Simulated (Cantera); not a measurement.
What does this Cantera script print?

```python
import numpy as np
import cantera as ct

gas_names = """
    C CCL CCL2 CCL3 CCL4 CH CHCL CHCL3 CH2 CH2CL2 CH3 CH3CL CH4 C2 C2CL2 C2CL4 C2CL6 C2H C2HCL
    C2H2,acetylene C2H2,vinylidene C2H3,vinyl C2H4 C2H5 C2H6 C3 C3H3,propargyl C3H4,allene C3H4,propyne
    C3H4,cyclo- C3H5,allyl C3H6,propylene C3H6,cyclo- C3H7,n-propyl C3H7,i-propyl C3H8 C4 C4H2
    C4H4,1,3-cyclo- C4H6,butadiene C4H6,2-butyne C4H6,cyclo- C4H8,1-butene C4H8,cis2-buten
    C4H8,tr2-butene C4H8,isobutene C4H8,cyclo- C4H9,n-butyl C4H9,i-butyl C4H9,s-butyl C4H9,t-butyl
    C4H10,isobutane C4H10,n-butane C5 C5H6,1,3cyclo- C5H8,cyclo- C5H10,1-pentene C5H10,cyclo-
    C5H11,pentyl C5H11,t-pentyl C5H12,n-pentane C5H12,i-pentane CH3C(CH3)2CH3 C6H2 C6H5,phenyl C6H6
    C6H10,cyclo- C6H12,1-hexene C6H12,cyclo- C6H13,n-hexyl C7H7,benzyl C7H8 C7H14,1-heptene
    C7H15,n-heptyl C7H16,n-heptane C8H8,styrene C8H10,ethylbenz C8H16,1-octene C8H17,n-octyl
    C8H18,isooctane C8H18,n-octane C9H19,n-nonyl C10H8,naphthale C10H21,n-decyl C12H9,o-bipheny
    C12H10,bipheny CL CL2 H HCL H2
""".split()
cond_names = """
    C(gr) C6H6(L) C7H8(L) C8H18(L),n-octa
""".split()


def load(file, names, dense=False):
    # The tables refer to 1 bar. Condensed volumes are neglected.
    table = {s.name: s for s in ct.Species.list_from_file(file)}
    out = []
    for n in names:
        d = dict(table[n].input_data)
        d["thermo"] = dict(d["thermo"], **{"reference-pressure": 1e5})
        if dense:
            d["equation-of-state"] = {"model": "constant-volume", "density": "1e6 g/cm^3"}
        out.append(ct.Species.from_dict(d))
    return out


gas = ct.Solution(thermo="ideal-gas", species=load("nasa_gas.yaml", gas_names))
cond = {s.name: ct.Solution(thermo="fixed-stoichiometry", species=[s], name=s.name)
        for s in load("nasa_condensed.yaml", cond_names, dense=True)}
atoms = {
    'CH3Cl': {'C': 1, 'H': 3, 'CL': 1},
    'H2': {'H': 2},
}
top_T = {'C(gr)': 4500}  # K; cautious upper limits of use, not melting points


def equilibrate(T, P, feed):
    n = {}
    for name, mol in feed.items():
        for a, k in atoms[name].items():
            n[a] = n.get(a, 0.0) + k * mol
    gas.TPX = T, P, n
    mass = sum(n.values()) * gas.mean_molecular_weight
    gas.equilibrate("TP")
    valid = [c for c in cond.values() if c.min_temp <= T <= top_T.get(c.name, c.max_temp)]
    mix = ct.Mixture([(gas, mass / gas.mean_molecular_weight)] + [(c, 0.0) for c in valid])
    mix.T, mix.P = T, P
    mix.equilibrate("TP", solver="vcs", rtol=1e-11, max_steps=5000)
    return mix


results = []
feed = {'CH3Cl': 1, 'H2': 0.18}  # mol
P = 11000  # Pa
for T in [2475, 2575, 2675, 2775, 2875, 2975, 3075, 3175, 3275, 3375, 3475]:
    mix = equilibrate(T, P, feed)
    results.append((T, P, feed, dict(zip(mix.species_names, mix.species_moles))))
    x = sorted(zip(gas.X, gas.species_names), reverse=True)
    print(f"T = {T:g} K  P = {P:g} Pa  gas = {mix.phase_moles(0):.4g} mol")
    print("   x: " + "  ".join(f"{s} {v:.3e}" for v, s in x if v > 1e-05))
    print("   condensed (mol): " + ("  ".join(f"{mix.phase(i).name} {mix.phase_moles(i):.4g}"
          for i in range(1, mix.n_phases) if mix.phase_moles(i) > 1e-12) or "none"))
```

It prints:

```
T = 2475 K  P = 11000 Pa  gas = 2.266 mol
   x: H2 5.055e-01  HCL 4.133e-01  H 4.823e-02  CL 2.793e-02  C2H2,acetylene 4.917e-03  C2HCL 4.423e-05  C2H 3.193e-05  C4H2 1.973e-05
   condensed (mol): C(gr) 0.9771
T = 2575 K  P = 11000 Pa  gas = 2.312 mol
   x: H2 4.872e-01  HCL 3.913e-01  H 7.290e-02  CL 4.111e-02  C2H2,acetylene 7.162e-03  C2H 8.978e-05  C2HCL 7.420e-05  C4H2 4.359e-05  C3 1.401e-05  CL2 1.109e-05
   condensed (mol): C(gr) 0.9655
T = 2675 K  P = 11000 Pa  gas = 2.375 mol
   x: H2 4.626e-01  HCL 3.630e-01  H 1.059e-01  CL 5.790e-02  C2H2,acetylene 9.961e-03  C2H 2.313e-04  C2HCL 1.168e-04  C4H2 8.904e-05  C3 5.723e-05  C 1.431e-05  CL2 1.406e-05  C2H2,vinylidene 1.348e-05  CH3 1.073e-05
   condensed (mol): C(gr) 0.9496
T = 2775 K  P = 11000 Pa  gas = 2.46 mol
   x: H2 4.310e-01  HCL 3.283e-01  H 1.482e-01  CL 7.806e-02  C2H2,acetylene 1.321e-02  C2H 5.499e-04  C3 2.104e-04  C2HCL 1.723e-04  C4H2 1.686e-04  C 4.546e-05  C2H2,vinylidene 2.372e-05  C2 2.045e-05  CL2 1.686e-05  CH3 1.195e-05
   condensed (mol): C(gr) 0.9277
T = 2875 K  P = 11000 Pa  gas = 2.57 mol
   x: H2 3.920e-01  HCL 2.880e-01  H 1.997e-01  CL 1.008e-01  C2H2,acetylene 1.669e-02  C2H 1.212e-03  C3 7.045e-04  C4H2 2.962e-04  C2HCL 2.382e-04  C 1.331e-04  C2 6.981e-05  C2H2,vinylidene 3.893e-05  CL2 1.909e-05  CH 1.539e-05  CH2 1.463e-05  CH3 1.264e-05
   condensed (mol): C(gr) 0.897
T = 2975 K  P = 11000 Pa  gas = 2.711 mol
   x: H2 3.461e-01  H 2.592e-01  HCL 2.439e-01  CL 1.246e-01  C2H2,acetylene 2.001e-02  C2H 2.484e-03  C3 2.168e-03  C4H2 4.826e-04  C 3.625e-04  C2HCL 3.079e-04  C2 2.191e-04  C2H2,vinylidene 5.952e-05  C5 3.676e-05  CH 3.311e-05  CH2 2.186e-05  CL2 2.034e-05  CH3 1.261e-05  C6H2 1.234e-05
   condensed (mol): C(gr) 0.85
T = 3075 K  P = 11000 Pa  gas = 2.89 mol
   x: H 3.234e-01  H2 2.944e-01  HCL 1.980e-01  CL 1.475e-01  C2H2,acetylene 2.264e-02  C3 6.182e-03  C2H 4.747e-03  C 9.241e-04  C4H2 7.269e-04  C2 6.374e-04  C2HCL 3.712e-04  C5 1.412e-04  C2H2,vinylidene 8.449e-05  CH 6.620e-05  CH2 3.038e-05  C4 2.576e-05  C6H2 2.480e-05  CL2 2.033e-05  CCL 1.461e-05  CH3 1.175e-05
   condensed (mol): C(gr) 0.7675
T = 3175 K  P = 11000 Pa  gas = 3.123 mol
   x: H 3.865e-01  H2 2.386e-01  CL 1.669e-01  HCL 1.528e-01  C2H2,acetylene 2.396e-02  C3 1.646e-02  C2H 8.447e-03  C 2.220e-03  C2 1.731e-03  C4H2 1.005e-03  C5 4.971e-04  C2HCL 4.144e-04  CH 1.230e-04  C2H2,vinylidene 1.105e-04  C4 8.938e-05  C6H2 4.490e-05  CH2 3.897e-05  CCL 2.577e-05  CL2 1.897e-05  CH3 1.006e-05
   condensed (mol): C(gr) 0.5994
T = 3275 K  P = 11000 Pa  gas = 3.452 mol
   x: H 4.386e-01  H2 1.803e-01  CL 1.793e-01  HCL 1.099e-01  C3 4.118e-02  C2H2,acetylene 2.326e-02  C2H 1.391e-02  C 5.051e-03  C2 4.417e-03  C5 1.616e-03  C4H2 1.252e-03  C2HCL 4.213e-04  C4 2.870e-04  CH 2.111e-04  C2H2,vinylidene 1.307e-04  C6H2 7.204e-05  CH2 4.531e-05  CCL 4.193e-05  CL2 1.625e-05
   condensed (mol): C(gr) 0.2133
T = 3375 K  P = 11000 Pa  gas = 3.765 mol
   x: H 4.917e-01  CL 1.870e-01  H2 1.372e-01  HCL 7.821e-02  C3 5.521e-02  C2H2,acetylene 1.533e-02  C2H 1.515e-02  C 9.056e-03  C2 7.296e-03  C5 1.899e-03  C4H2 7.149e-04  C4 4.031e-04  CH 2.888e-04  C2HCL 2.844e-04  C2H2,vinylidene 1.037e-04  CCL 5.347e-05  CH2 4.275e-05  C6H2 3.573e-05  CL2 1.338e-05
   condensed (mol): none
T = 3475 K  P = 11000 Pa  gas = 4.001 mol
   x: H 5.434e-01  CL 1.936e-01  H2 1.044e-01  HCL 5.602e-02  C3 5.418e-02  C 1.423e-02  C2H 1.339e-02  C2 9.618e-03  C2H2,acetylene 8.383e-03  C5 1.353e-03  C4 3.751e-04  CH 3.491e-04  C4H2 2.805e-04  C2HCL 1.593e-04  C2H2,vinylidene 6.743e-05  CCL 6.061e-05  CH2 3.611e-05  CL2 1.102e-05  C6H2 1.009e-05
   condensed (mol): none
```

Equilibrium computed with Cantera from the NASA thermochemical tables; the gas is ideal and each condensed phase is pure. The tables' values for CCl are old estimates; treat these amounts as uncertain.
